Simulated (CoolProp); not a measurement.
The fluid at 298.15 K and 0.636 MPa is throttled through a valve to 0.0529 MPa with no heat exchange. The same conditions are run with several fluids, on thermodynamics alone (safety and materials aside).

The numbers come from the reference Helmholtz-energy equation of state of each fluid (CHF3 (R23): Penoncello 2003; CH3F (R41): Lemmon 2006; sulfur hexafluoride: Guder 2009; ethylene: Smukala 2000; R143a: Lemmon and Jacobsen 2000) in CoolProp.

```tsv
fluid	temperature change (K)	final density (kg/m³)
CHF3 (R23)	-7.8	1.54
CH3F (R41)	-11.0	0.758
sulfur hexafluoride	-5.8	3.20
ethylene	-6.1	0.613
R143a	-12.0	1.89
```
